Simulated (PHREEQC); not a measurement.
Part of a PHREEQC output (ion-association model, phreeqc.dat) (species under 1e-09 mol/kgw left out):

```
Initial solution 1.

-----------------------------Solution composition------------------------------

	Elements           Molality       Moles

	C(4)              1.500e-02   1.500e-02
	Cl                1.700e-02   1.700e-02
	K                 1.700e-02   1.700e-02
	Na                2.120e-02   2.120e-02

----------------------------Description of solution----------------------------

                                       pH  =   9.865      Charge balance
                                       pe  =   4.000
    Specific Conductance (µS/cm,  25°C)  = 4069
                        Density (g/cm³)  =   0.99907
                               Volume (L)  =   1.00360
                        Activity of water  =   0.999
                 Ionic strength (mol/kgw)  =   4.233e-02
                       Mass of water (kg)  =   1.000e+00
                 Total alkalinity (eq/kg)  =   2.120e-02
                       Total CO2 (mol/kg)  =   1.500e-02
                       Temperature (°C)  =  25.00
                  Electrical balance (eq)  =   1.481e-10
 Percent error, 100*(Cat-|An|)/(Cat+|An|)  =   0.00
                               Iterations  =   7
                                  Total H  = 1.110214e+02
                                  Total O  = 5.555130e+01

----------------------------Distribution of species----------------------------

                                               Log       Log       Log    mole V
   Species          Molality    Activity  Molality  Activity     Gamma  cm³/mol

   OH-             9.010e-05   7.411e-05    -4.045    -4.130    -0.085     -3.90
   H2O             5.551e+01   9.988e-01     1.744    -0.001     0.000     18.07
C(4)          1.500e-02
   HCO3-           8.816e-03   7.386e-03    -2.055    -2.132    -0.077     24.94
   CO3-2           5.154e-03   2.539e-03    -2.288    -2.595    -0.308     -4.60
   NaCO3-          9.577e-04   7.956e-04    -3.019    -3.099    -0.081     -0.67
   NaHCO3          6.921e-05   6.989e-05    -4.160    -4.156     0.004      1.80
   CO2             2.246e-06   2.268e-06    -5.649    -5.644     0.004     34.43
Cl            1.700e-02
   Cl-             1.700e-02   1.403e-02    -1.770    -1.853    -0.084     18.24
K             1.700e-02
   K+              1.700e-02   1.400e-02    -1.770    -1.854    -0.084      9.15
Na            2.120e-02
   Na+             2.017e-02   1.683e-02    -1.695    -1.774    -0.079     -1.23
   NaCO3-          9.577e-04   7.956e-04    -3.019    -3.099    -0.081     -0.67
   NaHCO3          6.921e-05   6.989e-05    -4.160    -4.156     0.004      1.80

------------------------------Saturation indices-------------------------------

  Phase               SI** log IAP   log K(298 K,   1 atm)

  CO2(g)           -4.18     -5.64   -1.47  CO2
  H2(g)           -27.78    -30.88   -3.10  H2
  H2O(g)           -1.50     -0.00    1.50  H2O
  Halite           -5.20     -3.63    1.57  NaCl
  O2(g)           -27.73    -30.62   -2.89  O2
  Sylvite          -4.61     -3.71    0.90  KCl

**For a gas, SI = log10(fugacity). Fugacity = pressure * phi / 1 atm.
  For ideal gases, phi = 1.
```

### Question
What share of the Na does its main species hold, and what mean charge does dissolved Na carry?

### Answer
Na+ holds 95 % of the Na; over all its species the charge per Na is 0.91.

No solid was allowed to form. Species that the database lacks are ignored. Rows of some solids may be left out of the saturation table. The pe isn't typed and stays at its default of 4, so the indices of metals, sulfur and redox gases mean little.
